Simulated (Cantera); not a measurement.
A freely propagating, adiabatic, planar premixed flame of C2H6 : O2 : N2 = 1 : 2.5 : 9.4 (molar parts), unburnt at 425 K and 398 Torr; multicomponent transport, grid criteria slope 0.08 and curve 0.16, no radiation.

Cantera simulation using GRI-Mech 3.0 (53 species, 325 reactions); the numbers are that mechanism's predictions, not measurements. Burning velocities carry a grid error of a few per cent, more on coarse grids.

x: mole fraction of selected species; z is measured from the peak of heat release.

| z (mm) | T (K) | u (m/s) | x C2H6 | x O2 | x CH2CO | x C2H | x O | x HO2 |
|---|---|---|---|---|---|---|---|---|
| -2.21 | 425 | 0.588 | 0.0773 | 0.193 | [?] | <1e-8 | <1e-8 | 1.67e-7 |
| -1.48 | 428 | 0.595 | 0.0769 | 0.192 | [?] | <1e-8 | <1e-8 | 1.43e-6 |
| -1.11 | 440 | 0.615 | 0.0764 | 0.190 | [?] | <1e-8 | <1e-8 | 8.00e-6 |
| -0.738 | 530 | 0.753 | 0.0735 | 0.180 | [?] | <1e-8 | <1e-8 | 7.44e-5 |
| -0.369 | 994 | 1.47 | 0.0498 | 0.134 | [?] | <1e-8 | 1.19e-6 | 0.000323 |
| -0.185 | 1398 | 2.13 | 0.0206 | 0.0882 | [?] | 5.32e-8 | 2.91e-5 | 0.000221 |
| 0 | 1758 | 2.74 | 0.00144 | 0.0412 | [?] | 2.36e-6 | 0.000250 | 7.09e-5 |
| 0.185 | 1938 | 3.04 | 9.51e-6 | 0.0145 | [?] | 4.79e-6 | 0.000486 | 7.91e-6 |
| 0.369 | 1997 | 3.13 | 6.78e-8 | 0.00478 | [?] | 1.98e-6 | 0.000491 | 1.20e-6 |
| 0.738 | 2023 | 3.15 | <1e-8 | 0.000886 | [?] | 1.58e-7 | 0.000406 | 2.14e-7 |
| 1.48 | 2036 | 3.17 | <1e-8 | 0.000408 | <1e-8 | <1e-8 | 0.000327 | 1.21e-7 |
| 2.95 | 2050 | 3.19 | <1e-8 | 0.000295 | <1e-8 | <1e-8 | 0.000241 | 9.11e-8 |
| 5.91 | 2069 | 3.21 | <1e-8 | 0.000182 | <1e-8 | <1e-8 | 0.000148 | 5.84e-8 |

Problem. Complete the blanks.

Solution. 
- -2.21, x CH2CO: 1.16e-8
- -1.48, x CH2CO: 1.62e-7
- -1.11, x CH2CO: 1.47e-6
- -0.738, x CH2CO: 2.48e-5
- -0.369, x CH2CO: 0.000395
- -0.185, x CH2CO: 0.00101
- 0, x CH2CO: 0.000851
- 0.185, x CH2CO: 0.000150
- 0.369, x CH2CO: 1.70e-5
- 0.738, x CH2CO: 6.99e-7
